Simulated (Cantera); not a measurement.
Feed: 1 mol Ti(NMe2)4, 0.68 mol C3H8, 50 mol H2, equilibrated at 7.50 Torr.

Cantera equilibrium calculation (NASA polynomials, part measured and part estimated; ideal gas, pure solids and liquids). Candidate condensed phases: C, C6H6, C7H8, C8H18, Ti, TiC, TiN; 93 gas species. The feed counts by its element totals alone. TiN: taken at fixed stoichiometry. Equilibrium is a limit: real reactors are often held back by kinetics, nucleation or transport.

### Question
At 877 °C, list the 3 most abundant gas species with their mole fractions, and the condensed phases.

### Answer
H2 0.977, N2 0.0227, CH4 0.000223. Condensed: C(graphite) + TiN(s).
